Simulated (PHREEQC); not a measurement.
PHREEQC input (ion-association model, phreeqc.dat):

```
SOLUTION 1
  temp 60
  units mol/kgw
  pH 7 charge
  S(-2) 0.00025
  Na 0.00014
  Cl 0.14
  Zn 0.07
END
```

Output (species under 1e-10 mol/kgw left out):

```
Initial solution 1.

-----------------------------Solution composition------------------------------

	Elements           Molality       Moles

	Cl                1.400e-01   1.400e-01
	Na                1.400e-04   1.400e-04
	S(-2)             2.500e-04   2.500e-04
	Zn                7.000e-02   7.000e-02

----------------------------Description of solution----------------------------

                                       pH  =   4.051      Charge balance
                                       pe  =   4.000
    Specific Conductance (µS/cm,  60°C)  = 20025
                        Density (g/cm³)  =   0.99149
                               Volume (L)  =   1.01821
                        Activity of water  =   0.997
                 Ionic strength (mol/kgw)  =   1.684e-01
                       Mass of water (kg)  =   1.000e+00
                 Total alkalinity (eq/kg)  =   1.400e-04
                       Temperature (°C)  =  60.00
                  Electrical balance (eq)  =   1.674e-14
 Percent error, 100*(Cat-|An|)/(Cat+|An|)  =   0.00
                               Iterations  =   9
                                  Total H  = 1.110128e+02
                                  Total O  = 5.550622e+01

----------------------------Distribution of species----------------------------

                                               Log       Log       Log    mole V
   Species          Molality    Activity  Molality  Activity     Gamma  cm³/mol

   H+              1.119e-04   8.887e-05    -3.951    -4.051    -0.100      0.00
   OH-             1.534e-09   1.083e-09    -8.814    -8.965    -0.151     -3.27
   H2O             5.551e+01   9.968e-01     1.744    -0.001     0.000     18.32
Cl            1.400e-01
   Cl-             1.182e-01   8.433e-02    -0.927    -1.074    -0.147     18.53
   ZnCl+           1.849e-02   1.325e-02    -1.733    -1.878    -0.145      8.35
   ZnCl2           1.277e-03   1.327e-03    -2.894    -2.877     0.017     56.45
   ZnCl3-          2.115e-04   1.516e-04    -3.675    -3.819    -0.145     17.91
   ZnCl4-2         2.791e-05   8.212e-06    -4.554    -5.086    -0.531    150.02
   ZnOHCl          4.420e-07   4.595e-07    -6.355    -6.338     0.017     (0)
Na            1.400e-04
   Na+             1.400e-04   1.038e-04    -3.854    -3.984    -0.130      0.18
S(-2)         2.500e-04
   Zn(HS)2         1.244e-04   1.293e-04    -3.905    -3.888     0.017     (0)
   H2S             1.137e-06   1.182e-06    -5.944    -5.927     0.017     37.26
   HS-             4.508e-09   3.182e-09    -8.346    -8.497    -0.151     21.59
Zn            7.000e-02
   Zn+2            4.987e-02   1.467e-02    -1.302    -1.834    -0.531    -26.28
   ZnCl+           1.849e-02   1.325e-02    -1.733    -1.878    -0.145      8.35
   ZnCl2           1.277e-03   1.327e-03    -2.894    -2.877     0.017     56.45
   ZnCl3-          2.115e-04   1.516e-04    -3.675    -3.819    -0.145     17.91
   Zn(HS)2         1.244e-04   1.293e-04    -3.905    -3.888     0.017     (0)
   ZnCl4-2         2.791e-05   8.212e-06    -4.554    -5.086    -0.531    150.02
   ZnOH+           2.627e-06   1.942e-06    -5.581    -5.712    -0.131     (0)
   ZnOHCl          4.420e-07   4.595e-07    -6.355    -6.338     0.017     (0)

------------------------------Saturation indices-------------------------------

  Phase               SI** log IAP   log K(333 K,   1 atm)

  H2(g)           -16.25    -19.39   -3.14  H2
  H2O(g)           -0.71     -0.00    0.71  H2O
  H2S(g)           -4.61    -12.55   -7.94  H2S
  Halite           -6.65     -5.06    1.60  NaCl
  O2(g)           -40.43    -43.50   -3.06  O2
  Sphalerite        4.70     -6.28  -10.98  ZnS
  Sulfur            6.02     10.18    4.15  S
  Zn(OH)2(e)       -5.23      6.27   11.50  Zn(OH)2

**For a gas, SI = log10(fugacity). Fugacity = pressure * phi / 1 atm.
  For ideal gases, phi = 1.
```

No solid was allowed to form. Examples of supersaturated solids here: Sphalerite (slow to form). Others may be too. Complexes and solids missing from the database can't appear. Away from 25 °C the constants follow the database's enthalpies or fits; those with neither stay at their 25 °C values. Rows of some solids may be left out of the saturation table. The pe isn't typed and stays at its default of 4, so the indices of metals, sulfur and redox gases mean little. The printed conductance leaves out ions that have no diffusion coefficient in the database. Solids whose constants lack an enthalpy keep their 25 °C log K in the table.
